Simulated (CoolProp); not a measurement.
Vapour-liquid equilibrium of R134a (1) + CF3OCH3 (HFE-143m) (2) at 36.25 °C; x and y are mole fractions of (1).

The numbers come from the multi-fluid Helmholtz-energy mixture model, Tillner-Roth 1994 and Akasaka 2012; pair parameters Bell 2016 in CoolProp.

| x | bubble pressure, mixture model (MPa) | bubble pressure, Raoult's law (MPa) | y, mixture model | y, Raoult's law |
|---|---|---|---|---|
| 0.05 | 0.7970 | 0.7944 | 0.058 | 0.058 |
| 0.2 | 0.8223 | 0.8140 | 0.224 | 0.226 |
| 0.35 | 0.8448 | 0.8335 | 0.380 | 0.386 |
| 0.5 | 0.8649 | 0.8530 | 0.529 | 0.538 |
| 0.65 | 0.8829 | 0.8726 | 0.673 | 0.684 |
| 0.8 | 0.8991 | 0.8921 | 0.814 | 0.823 |
| 0.95 | 0.9136 | 0.9116 | 0.954 | 0.957 |

The largest gap from Raoult's law is +1.4 % in bubble pressure, at x = 0.5. No azeotrope shows between x = 0.05 and 0.95.

The pair parameters rest on a limited set of measurements; away from them the model extrapolates.
